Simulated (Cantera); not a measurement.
Predominance diagram of Mg at 1525 K against the partial pressures of O₂ and Cl₂ (log10, bar). Standard-state values (1 bar) from the NASA 1993 polynomials, evaluated with Cantera. Candidates: Mg(l), MgCl₂(l), MgO(s). Only these pure phases compete in this equilibrium. Not in the tables: oxide halides.

**Question.** Which phase is stable at these pairs, and which metal-bearing vapour leads over it? (-5, -8.8); (-7.2, -5); (-11, -10); (-7.7, -3.8); (0.5, -2.5); (-6.6, -8.8); (-4.5, -6.2)

**Answer.** 
```tsv
log p(O₂)	log p(Cl₂)	phase	chief vapour	log p (bar)
-5	-8.8	MgO(s)	MgCl₂	-6.9
-7.2	-5	MgO(s)	MgCl₂	-2.0
-11	-10	MgO(s)	MgCl₂	-5.1
-7.7	-3.8	MgO(s)	MgCl₂	-0.6
0.5	-2.5	MgO(s)	MgCl₂	-3.4
-6.6	-8.8	MgO(s)	MgCl₂	-6.1
-4.5	-6.2	MgO(s)	MgCl₂	-4.6
```
